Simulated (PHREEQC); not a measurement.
PHREEQC input (ion-association model, phreeqc.dat):

```
SOLUTION 1
  temp 25
  units mol/kgw
  pH 7 charge
  Cl 0.0096
  Ca 0.0048
  F 3.1e-05
  Na 3.1e-05
END
```

Output (species under 1e-10 mol/kgw left out):

```
Initial solution 1.

-----------------------------Solution composition------------------------------

	Elements           Molality       Moles

	Ca                4.800e-03   4.800e-03
	Cl                9.600e-03   9.600e-03
	F                 3.100e-05   3.100e-05
	Na                3.100e-05   3.100e-05

----------------------------Description of solution----------------------------

                                       pH  =   6.991      Charge balance
                                       pe  =   4.000
    Specific Conductance (µS/cm,  25°C)  = 1160
                        Density (g/cm³)  =   0.99749
                               Volume (L)  =   1.00305
                        Activity of water  =   1.000
                 Ionic strength (mol/kgw)  =   1.443e-02
                       Mass of water (kg)  =   1.000e+00
                 Total alkalinity (eq/kg)  =  -1.310e-18
                       Temperature (°C)  =  25.00
                  Electrical balance (eq)  =  -4.589e-12
 Percent error, 100*(Cat-|An|)/(Cat+|An|)  =  -0.00
                               Iterations  =   3
                                  Total H  = 1.110124e+02
                                  Total O  = 5.550622e+01

----------------------------Distribution of species----------------------------

                                               Log       Log       Log    mole V
   Species          Molality    Activity  Molality  Activity     Gamma  cm³/mol

   H+              1.134e-07   1.022e-07    -6.945    -6.991    -0.045      0.00
   OH-             1.121e-07   9.901e-08    -6.950    -7.004    -0.054     -4.01
   H2O             5.551e+01   9.998e-01     1.744    -0.000     0.000     18.07
Ca            4.800e-03
   Ca+2            4.800e-03   3.013e-03    -2.319    -2.521    -0.202    -17.87
   CaOH+           5.519e-09   4.891e-09    -8.258    -8.311    -0.052     (0)
Cl            9.600e-03
   Cl-             9.600e-03   8.490e-03    -2.018    -2.071    -0.053     18.16
F             3.100e-05
   F-              3.100e-05   2.738e-05    -4.509    -4.563    -0.054     -1.23
   HF              4.183e-09   4.197e-09    -8.379    -8.377     0.001     12.50
   NaF             4.323e-10   4.337e-10    -9.364    -9.363     0.001      7.26
Na            3.100e-05
   Na+             3.100e-05   2.753e-05    -4.509    -4.560    -0.052     -1.35
   NaF             4.323e-10   4.337e-10    -9.364    -9.363     0.001      7.26

------------------------------Saturation indices-------------------------------

  Phase               SI** log IAP   log K(298 K,   1 atm)

  Fluorite         -1.05    -11.65  -10.60  CaF2
  H2(g)           -22.03    -25.13   -3.10  H2
  H2O(g)           -1.50     -0.00    1.50  H2O
  Halite           -8.20     -6.63    1.57  NaCl
  O2(g)           -39.23    -42.12   -2.89  O2

**For a gas, SI = log10(fugacity). Fugacity = pressure * phi / 1 atm.
  For ideal gases, phi = 1.
```

No solid was allowed to form. Rows of some solids may be left out of the saturation table. The pe isn't typed and stays at its default of 4, so the indices of metals, sulfur and redox gases mean little.
